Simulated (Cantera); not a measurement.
Predominance diagram of Al at 1527 °C against the partial pressures of O2 and N2 (log10, bar). Cantera with NASA thermochemical tables; ideal gases at 1 bar, condensed phases pure. Candidates: Al(l), AlN(s), Al2O3(s). Only these pure phases compete in this equilibrium. 

### Question
Which phase is stable at these pairs, and which metal-bearing vapour leads over it? (-2.7, -5.8); (-12, -13); (-1.3, -2.9); (-8, -5.8); (-16, -4.3); (-21.3, -13); (-5.3, 0)

### Answer
```json
[
 {"log p(O2)": "-2.7", "log p(N2)": "-5.8", "phase": "Al2O3(s)", "chief vapour": "AlO", "log p (bar)": "-13.4"},
 {"log p(O2)": "-12", "log p(N2)": "-13", "phase": "Al2O3(s)", "chief vapour": "Al", "log p (bar)": "-10.0"},
 {"log p(O2)": "-1.3", "log p(N2)": "-2.9", "phase": "Al2O3(s)", "chief vapour": "AlO2", "log p (bar)": "-13.3"},
 {"log p(O2)": "-8", "log p(N2)": "-5.8", "phase": "Al2O3(s)", "chief vapour": "AlO", "log p (bar)": "-12.1"},
 {"log p(O2)": "-16", "log p(N2)": "-4.3", "phase": "Al2O3(s)", "chief vapour": "Al", "log p (bar)": "-7.0"},
 {"log p(O2)": "-21.3", "log p(N2)": "-13", "phase": "Al(l)", "chief vapour": "Al2O", "log p (bar)": "-2.9"},
 {"log p(O2)": "-5.3", "log p(N2)": "0", "phase": "Al2O3(s)", "chief vapour": "AlO", "log p (bar)": "-12.8"}
]
```
